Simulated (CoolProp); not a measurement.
A single-stage vapour-compression cycle with R1234ze(E): evaporating at 247.15 K (dew point), condensing at 314.15 K (bubble point), superheat 2 K, subcooling 5 K, compressor efficiency 0.65, no pressure losses. Each further row changes one setting.

Computed with CoolProp (reference Helmholtz-energy equation of state, Thol 2016).

```tsv
case	cooling COP	pressure ratio	discharge temperature (K)	refrigerating effect (kJ/kg)	volumetric capacity (kJ/m³)
as stated	1.74	10.7	338.3	118	497
evaporating temperature 252.15 K	1.98	8.50	335.6	122	634
condensing temperature 309.15 K	1.96	9.29	332.7	125	527
subcooling 10 K	1.84	10.7	338.3	125	527
superheat 12 K	?	10.7	349.4	?	?
compressor efficiency 0.55	1.47	10.7	350.2	118	497
```

Task: Complete the blanks.

Result: 
- superheat 12 K, cooling COP: 1.77
- superheat 12 K, refrigerating effect (kJ/kg): 127
- superheat 12 K, volumetric capacity (kJ/m³): 509
